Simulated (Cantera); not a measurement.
Standard-state values (1 bar) from the NASA 1993 polynomials, evaluated with Cantera. Values are per mole of reaction as written; species without (g) are pure solids or liquids, kept so even where they would boil at 1 bar.

BN ⇌ N(g) + B, with ΔH° = 723.6 kJ and ΔS° = 144.4 J/K at 300 K.

**Question.** How far is the shortcut ΔG° ≈ ΔH°(300 K) − T·ΔS°(300 K) from the full temperature-dependent value at 2025, 2050, 2075, 2100, 2125, 2150 K?

**Answer.** 
```csv
T (K),shortcut (kJ),full (kJ),difference (kJ),difference in log10 K
2025,431.2,417.7,13.5,-0.35
2050,427.6,413.9,13.7,-0.35
2075,423.9,410.0,13.9,-0.35
2100,420.3,406.2,14.1,-0.35
2125,416.7,402.4,14.4,-0.35
2150,413.1,398.5,14.6,-0.35
```
The shortcut ignores the heat-capacity change of the reaction.
